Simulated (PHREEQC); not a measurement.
0.64 g of hydrous ferric oxide (600 m²/g; 0.2 weak and 0.005 strong sites per Fe, Dzombak-Morel constants, diffuse double layer) in 1 kg of water with 0.001 mol/kgw of an inert sodium salt and 7.7e-05 mol/kgw Na2SO4, 5.1e-06 mol/kgw ZnSO4 and 0.0022 mol/kgw MgCl2, at 25 °C; the pH is set by adding NaOH or the inert anion's acid. Oxygen is held at 0.21 atm. The system is closed to CO2. No solid was allowed to form.

Base run: PHREEQC, ion-association model, wateq4f.dat. Each further column changes one thing. The table gives S sorbed (%).

```json
[
 {"pH": "4", "base": "100.0", "no electrostatic term (-no_edl)": "0.2", "background salt from 0.001 to 0.0001 mol/kgw": "100.0", "oxide from 0.64 to 3.2 g/kgw": "100.0", "0.00091 mol/kgw NiCl2 added": "100.0"},
 {"pH": "5", "base": "99.7", "no electrostatic term (-no_edl)": "0.2", "background salt from 0.001 to 0.0001 mol/kgw": "99.7", "oxide from 0.64 to 3.2 g/kgw": "100.0", "0.00091 mol/kgw NiCl2 added": "99.6"},
 {"pH": "5.5", "base": "98.5", "no electrostatic term (-no_edl)": "0.2", "background salt from 0.001 to 0.0001 mol/kgw": "98.6", "oxide from 0.64 to 3.2 g/kgw": "99.8", "0.00091 mol/kgw NiCl2 added": "98.3"},
 {"pH": "6.5", "base": "67.7", "no electrostatic term (-no_edl)": "0.3", "background salt from 0.001 to 0.0001 mol/kgw": "68.5", "oxide from 0.64 to 3.2 g/kgw": "94.0", "0.00091 mol/kgw NiCl2 added": "77.0"},
 {"pH": "7.5", "base": "11.3", "no electrostatic term (-no_edl)": "0.3", "background salt from 0.001 to 0.0001 mol/kgw": "11.6", "oxide from 0.64 to 3.2 g/kgw": "37.2", "0.00091 mol/kgw NiCl2 added": "44.6"},
 {"pH": "8.5", "base": "2.4", "no electrostatic term (-no_edl)": "0.1", "background salt from 0.001 to 0.0001 mol/kgw": "2.5", "oxide from 0.64 to 3.2 g/kgw": "3.9", "0.00091 mol/kgw NiCl2 added": "9.8"},
 {"pH": "9", "base": "0.9", "no electrostatic term (-no_edl)": "0.0", "background salt from 0.001 to 0.0001 mol/kgw": "0.9", "oxide from 0.64 to 3.2 g/kgw": "0.6", "0.00091 mol/kgw NiCl2 added": "3.3"},
 {"pH": "10", "base": "0.1", "no electrostatic term (-no_edl)": "0.0", "background salt from 0.001 to 0.0001 mol/kgw": "0.1", "oxide from 0.64 to 3.2 g/kgw": "0.0", "0.00091 mol/kgw NiCl2 added": "0.2"}
]
```

In at least one series the solution becomes supersaturated in solids that the run did not let form, among them Brucite.
